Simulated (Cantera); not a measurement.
Predominance diagram of Fe at 925 K against the partial pressures of O₂ and S₂ (log10, bar). Cantera with NASA thermochemical tables; ideal gases at 1 bar, condensed phases pure. Candidates: Fe(α), FeO(s), FeS(s), FeSO₄(s), FeS₂(s), Fe₂O₃(s), Fe₂(SO₄)₃(s), Fe₃O₄(s). Only these pure phases compete in this equilibrium. FeO, FeS: taken at fixed stoichiometry.

```
log p(S₂) \ log p(O₂)
        columns: -40, -37.6, -35.3, -32.9, -30.6, -28.2, -25.9, -23.5, -21.2, -18.8, -16.5, -14.1, -11.8, -9.4, -7.1, -4.7, -2.4, 0
      0  A A A A A A A A A A A B B B B B B B
   -1.9  C C C C C C C C C C C B B B B B B B
   -3.8  C C C C C C C C C C D D B B B B B B
   -5.7  C C C C C C C C C C D D B B B B B B
   -7.6  C C C C C C C C C D D D B B B B B B
   -9.5  C C C C C C C C E D D D F B B B B B
  -11.4  C C C C C C C E E D D D F B B B B B
  -13.3  G G G G G G G E E D D D F F B B B B
  -15.2  G G G G G G G E E D D D F F B B B B
  -17.1  G G G G G G G E E D D D F F H B B B
    -19  G G G G G G G E E D D D F F F B B B
```

A: FeS₂(s); B: out of reach (another gas would pass 10 bar, or a non-metal would condense); C: FeS(s); D: Fe₃O₄(s); E: FeO(s); F: Fe₂O₃(s); G: Fe(α); H: FeSO₄(s).
